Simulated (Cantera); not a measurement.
Input (Python, Cantera) and output of one run.

```python
import numpy as np
import cantera as ct

gas_names = """
    P2 O
""".split()
cond_names = """
    P4O10(s)
""".split()


# ... load() reads the species with a 1 bar reference pressure and builds the phases ...
species = {s.name: s for s in load("nasa_gas.yaml", gas_names) + load("nasa_condensed.yaml", cond_names)}
# Each term lists the table entries of one substance; the one whose range holds T is used.
reactions = {
    'P4O10 = 2 P2(g) + 10 O(g)':
        [(-1, ['P4O10(s)']), (2, ['P2']), (10, ['O'])],
}


def pick(names, T):
    return next(species[n] for n in names if species[n].thermo.min_temp <= T <= species[n].thermo.max_temp)


results = []
for label, terms in reactions.items():
    print(label)
    print("     T/K   dH/kJ  dS/(J/K)   dG/kJ   log10 K")
    for T in [375, 400, 425, 450, 475, 500, 525, 550, 575, 600]:
        used = [(nu, pick(names, T)) for nu, names in terms]
        dH = sum(nu * s.thermo.h(T) for nu, s in used) / 1e6
        dS = sum(nu * s.thermo.s(T) for nu, s in used) / 1e3
        dG = dH - T * dS / 1e3
        logK = -dG * 1e6 / (ct.gas_constant * T * np.log(10))
        results.append((label, T, dH, dS, dG, logK, [s.name for _, s in used]))
        print(f"{T:8g} {dH:8.1f} {dS:8.1f} {dG:8.1f} {logK:8.2f}")
```

Output:

```
P4O10 = 2 P2(g) + 10 O(g)
     T/K   dH/kJ  dS/(J/K)   dG/kJ   log10 K
     375   5793.0   1830.1   5106.7  -711.31
     400   5793.7   1831.9   5060.9  -660.88
     425   5794.1   1832.9   5015.1  -616.37
     450   5794.3   1833.3   4969.3  -576.81
     475   5794.2   1833.1   4923.5  -541.41
     500   5793.8   1832.4   4877.7  -509.56
     525   5793.3   1831.3   4831.9  -480.73
     550   5792.5   1829.8   4786.1  -454.54
     575   5791.5   1828.0   4740.4  -430.62
     600   5790.2   1825.9   4694.7  -408.70
```

Source: NASA polynomial tables (part measured, part estimated), evaluated in Cantera. Condensed species are held in their standard states even where they would react or evaporate.
